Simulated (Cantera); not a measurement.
Charge: 1 mol SiC, 0.058 mol CO2, 620 mol N2, equilibrated at 1298 K and 1.33 mbar.

Cantera equilibrium calculation (NASA polynomials, part measured and part estimated; ideal gas, pure solids and liquids). Candidate condensed phases: C, Si, SiC, SiO2, Si2N2O, Si3N4; 34 gas species. N2 is the only nitrogen source here; it is nearly inert below about 1500 K, so the nitride shown seldom forms there in practice. Mutual solubility and eutectic melting of coexisting phases are not modelled. The numbers say what is thermodynamically allowed, not how fast it happens.

Base state: N2 1.000, CO 0.000156 (mole fractions); condensed: SiC(s) + Si2N2O(s).

Task: What changes in the equilibrium state with this change: temperature from 1298 K to 2075 K?

Result: 
```csv
species,before,after
N2,1.000,0.998
Si,<1e-9,0.00148
CO,0.000156,0.000186
SiC2,<1e-9,8.58e-5
CN,<1e-9,3.97e-5
Si2C,<1e-9,1.49e-5
SiN,<1e-9,1.18e-5
"SiC(s), mol",0.961,0
"Si2N2O(s), mol",0.0193,0
"C(graphite), mol",0,0.797
```
The tables' values for SiN are old estimates; treat these amounts as uncertain.

Task: What changes in the equilibrium state with this change: CO2 from 0.058 to 3 mol?

Result: 
| species | before | after |
|---|---|---|
| N2 | 1.000 | 0.994 |
| CO | 0.000156 | 0.00641 |
| SiC(s), mol | 0.961 | 0 |
| Si2N2O(s), mol | 0.0193 | 0 |
| SiO2(β-quartz), mol | 0 | 0.999 |
The tables hold silica as quartz up to 1696 K and as liquid above; real silica turns to tridymite and cristobalite and melts near 1996 K.

Task: What changes in the equilibrium state with this change: temperature from 1298 K to 1425 K?

Result: 
```json
[
 {"species": "N2", "before": "1.000", "after": "1.000"},
 {"species": "CO", "before": "0.000156", "after": "0.000174"},
 {"species": "SiO", "before": "2.00e-7", "after": "1.26e-5"},
 {"species": "SiC(s), mol", "before": "0.961", "after": "0.950"},
 {"species": "Si2N2O(s), mol", "before": "0.0193", "after": "0"},
 {"species": "Si3N4(s), mol", "before": "0", "after": "0.0141"}
]
```
